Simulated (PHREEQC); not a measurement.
Part of a PHREEQC output (ion-association model, phreeqc.dat) (species under 1e-09 mol/kgw left out):

```
Initial solution 1.

-----------------------------Solution composition------------------------------

	Elements           Molality       Moles

	F                 3.846e-02   3.846e-02
	N(-3)             2.200e-04   2.200e-04
	Na                9.800e-03   9.800e-03
	P                 8.200e-02   8.200e-02
	Si                1.100e-04   1.100e-04

----------------------------Description of solution----------------------------

                                       pH  =   1.782      Charge balance
                                       pe  =   4.000
    Specific Conductance (µS/cm,  25°C)  = 7193
                        Density (g/cm³)  =   1.00209
                               Volume (L)  =   1.00692
                        Activity of water  =   0.997
                 Ionic strength (mol/kgw)  =   2.898e-02
                       Mass of water (kg)  =   1.000e+00
                 Total alkalinity (eq/kg)  =  -1.104e-01
                       Temperature (°C)  =  25.00
                  Electrical balance (eq)  =  -1.339e-13
 Percent error, 100*(Cat-|An|)/(Cat+|An|)  =  -0.00
                               Iterations  =  12
                                  Total H  = 1.112873e+02
                                  Total O  = 5.583422e+01

----------------------------Distribution of species----------------------------

                                               Log       Log       Log    mole V
   Species          Molality    Activity  Molality  Activity     Gamma  cm³/mol

   H+              1.886e-02   1.651e-02    -1.725    -1.782    -0.058      0.00
   H2O             5.551e+01   9.975e-01     1.744    -0.001     0.000     18.07
F             3.846e-02
   HF              3.561e-02   3.585e-02    -1.448    -1.445     0.003     12.50
   F-              1.712e-03   1.448e-03    -2.767    -2.839    -0.073     -1.18
   HF2-            2.339e-04   1.992e-04    -3.631    -3.701    -0.070     22.19
   SiF6-2          1.100e-04   5.888e-05    -3.959    -4.230    -0.271     43.09
   NaF             6.926e-06   6.973e-06    -5.160    -5.157     0.003      7.26
N(-3)         2.200e-04
   NH4+            2.200e-04   1.846e-04    -3.658    -3.734    -0.076     18.07
Na            9.800e-03
   Na+             9.793e-03   8.368e-03    -2.009    -2.077    -0.068     -1.28
   NaF             6.926e-06   6.973e-06    -5.160    -5.157     0.003      7.26
   NaHPO4-         1.639e-09   1.405e-09    -8.786    -8.852    -0.067     35.58
P             8.200e-02
   H3PO4           5.530e-02   5.567e-02    -1.257    -1.254     0.003     47.41
   H2PO4-          2.670e-02   2.290e-02    -1.573    -1.640    -0.067     33.37
   HPO4-2          1.609e-07   8.614e-08    -6.793    -7.065    -0.271      7.23
   NaHPO4-         1.639e-09   1.405e-09    -8.786    -8.852    -0.067     35.58
Si            1.100e-04
   SiF6-2          1.100e-04   5.888e-05    -3.959    -4.230    -0.271     43.09

------------------------------Saturation indices-------------------------------

  Phase               SI** log IAP   log K(298 K,   1 atm)

  Chalcedony       -6.70    -10.25   -3.55  SiO2
  H2(g)           -11.61    -14.71   -3.10  H2
  H2O(g)           -1.50     -0.00    1.50  H2O
  NH3(g)          -12.99    -11.20    1.80  NH3
  O2(g)           -60.06    -62.95   -2.89  O2
  Quartz           -6.27    -10.25   -3.98  SiO2
  SiO2(a)          -7.54    -10.25   -2.71  SiO2

**For a gas, SI = log10(fugacity). Fugacity = pressure * phi / 1 atm.
  For ideal gases, phi = 1.
```

Problem. What share of the P does its main species hold, and what mean charge does dissolved P carry?

Solution. H3PO4 holds 67 % of the P; over all its species the charge per P is -0.33.

No solid was allowed to form. SiF6-2 is the database's only silicon fluoride. Rows of some solids may be left out of the saturation table. The pe isn't typed and stays at its default of 4, so the indices of metals, sulfur and redox gases mean little.
